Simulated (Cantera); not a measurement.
**Thermodynamics of carbon deposition, reforming and gasification, feed CO + NH3**

Charge: 1 mol CO, 1.2 mol NH3, equilibrated at 2173.15 K.

Cantera equilibrium calculation (NASA polynomials, part measured and part estimated; ideal gas, pure solids and liquids). Candidate condensed phases: C, C6H6, C7H8, C8H18, H2O; 136 gas species. The ideal-gas law is rough above about 30 bar. Kinetics and transport are ignored.

```csv
P (Pa),log p H2,log p CO,log p H,log p N2,log p H2O,log p HCN,log p CH4,log p CO2
10,-4.49,-4.60,-4.56,-4.82,-9.80,-9.71,<-16,-10.61
100,-3.35,-3.55,-3.99,-3.78,-8.13,-8.10,-13.23,-9.05
1000,-2.30,-2.54,-3.47,-2.76,-6.57,-6.56,-10.62,-7.53
10000,-1.28,-1.53,-2.96,-1.76,-5.06,-5.04,-8.09,-6.02
100000,-0.28,-0.53,-2.46,-0.75,-3.55,-3.54,-5.58,-4.52
1000000,0.72,0.47,-1.95,0.25,-2.03,-2.06,-3.10,-3.00
10000000,1.72,1.46,-1.46,1.25,-0.41,-0.69,-0.73,-1.38
```
log p: log10 of the partial pressure in bar; nothing condenses.

From 0.000100 bar to 100 bar nothing is condensed. The main C-bearing gas is CO throughout.
